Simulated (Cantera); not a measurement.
## Ignition delay

Mixture: 8.93 % C₂H₄, 19.1 % O₂, 72.0 % N₂, equivalence ratio 1.4, at 1.01 bar, adiabatic and at constant pressure. Ignition delay is the time to a rise of 400 K.

Model: GRI-Mech 3.0 (53 species, 325 reactions), integrated in Cantera. GRI-Mech 3.0 was tuned for natural gas; its chemistry of ethylene as a main component is partial and can be far from experiment.

```tsv
T0 (K)	delay (ms)
1248	0.195
1348	0.0677
1448	0.0370
1548	0.0239
1648	0.0168
1748	0.0126
1848	0.00973
1948	0.00773
```

The apparent activation energy between 1748 and 1948 K is 69 kJ/mol.
